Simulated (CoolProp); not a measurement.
A single-stage vapour-compression cycle with CF3OCH3 (HFE-143m): evaporating at 317.15 K (dew point), condensing at 350.15 K (bubble point), superheat 0 K, subcooling 8 K, compressor efficiency 0.85, no pressure losses. Each further row changes one setting.

Model: reference Helmholtz-energy equation of state, Akasaka 2012, in CoolProp.

| case | cooling COP | pressure ratio | discharge temperature (K) | refrigerating effect (kJ/kg) | volumetric capacity (kJ/m³) |
|---|---|---|---|---|---|
| as stated | 6.68 | 2.15 | 353.2 | 119 | 5600 |
| evaporating temperature 322.15 K | 8.23 | 1.90 | 352.9 | [?] | 6550 |
| condensing temperature 345.15 K | 8.25 | 1.94 | 347.7 | 128 | [?] |
| subcooling 13 K | [?] | 2.15 | 353.2 | 128 | [?] |
| superheat 10 K | [?] | 2.15 | 362.1 | 131 | [?] |
| compressor efficiency 0.75 | 5.90 | 2.15 | 354.7 | 119 | 5600 |

Task: Some entries are withheld; supply them.

Result: 
- evaporating temperature 322.15 K, refrigerating effect (kJ/kg): 122
- condensing temperature 345.15 K, volumetric capacity (kJ/m³): 5990
- subcooling 13 K, cooling COP: 7.17
- subcooling 13 K, volumetric capacity (kJ/m³): 6000
- superheat 10 K, cooling COP: 6.79
- superheat 10 K, volumetric capacity (kJ/m³): 5760
